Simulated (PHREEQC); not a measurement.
PHREEQC input (ion-association model, wateq4f.dat):

```
SOLUTION 1
  temp 44
  units mmol/kgw
  pH 7 charge
  As(3) 0.45
  C(4) 1 CO2(g) 0
END
```

Output (species under 1e-10 mol/kgw left out):

```
Initial solution 1.

-----------------------------Solution composition------------------------------

	Elements           Molality       Moles

	As(3)             4.500e-04   4.500e-04
	C(4)              2.194e-02   2.194e-02  Equilibrium with CO2(g)

----------------------------Description of solution----------------------------

                                       pH  =   3.976      Charge balance
                                       pe  =   4.000
                        Activity of water  =   1.000
                 Ionic strength (mol/kgw)  =   1.070e-04
                       Mass of water (kg)  =   1.000e+00
                 Total alkalinity (eq/kg)  =   4.931e-18
                       Total CO2 (mol/kg)  =   2.194e-02
                       Temperature (°C)  =  44.00
                  Electrical balance (eq)  =  -4.931e-18
 Percent error, 100*(Cat-|An|)/(Cat+|An|)  =  -0.00
                               Iterations  =   6
                                  Total H  = 1.110140e+02
                                  Total O  = 5.555155e+01

----------------------------Distribution of species----------------------------

                                               Log       Log       Log    mole V
   Species          Molality    Activity  Molality  Activity     Gamma  cm³/mol

   H+              1.070e-04   1.057e-04    -3.971    -3.976    -0.005      0.00
   OH-             3.535e-10   3.492e-10    -9.452    -9.457    -0.005     (0)
   H2O             5.551e+01   9.996e-01     1.744    -0.000     0.000     18.19
As(3)         4.500e-04
   H3AsO3          4.500e-04   4.500e-04    -3.347    -3.347     0.000     (0)
   H4AsO3+         2.386e-08   2.357e-08    -7.622    -7.628    -0.005     (0)
   H2AsO3-         5.936e-09   5.863e-09    -8.227    -8.232    -0.005     (0)
C(4)          2.194e-02
   CO2             2.183e-02   2.183e-02    -1.661    -1.661     0.000     (0)
   HCO3-           1.070e-04   1.057e-04    -3.970    -3.976    -0.005     (0)

------------------------------Saturation indices-------------------------------

  Phase               SI** log IAP   log K(317 K,   1 atm)

  Arsenolite       -5.63     -6.69   -1.06  As2O3
  As_native       -15.95    -27.27  -11.32  As
  Claudetite       -5.65     -6.69   -1.04  As2O3
  CO2(g)            0.00     -1.66   -1.66  CO2
  H2(g)           -15.95    -19.18   -3.23  H2
  H2O(g)           -1.05     -0.00    1.05  H2O
  O2(g)           -45.25    -48.26   -3.00  O2

**For a gas, SI = log10(fugacity). Fugacity = pressure * phi / 1 atm.
  For ideal gases, phi = 1.
```

No solid was allowed to form. Species that the database lacks are ignored. At this temperature some constants are extrapolated from 25 °C, and those without enthalpy data are left unchanged. Rows of some solids may be left out of the saturation table. The pe isn't typed and stays at its default of 4, so the indices of metals, sulfur and redox gases mean little. Solids whose constants lack an enthalpy keep their 25 °C log K in the table.
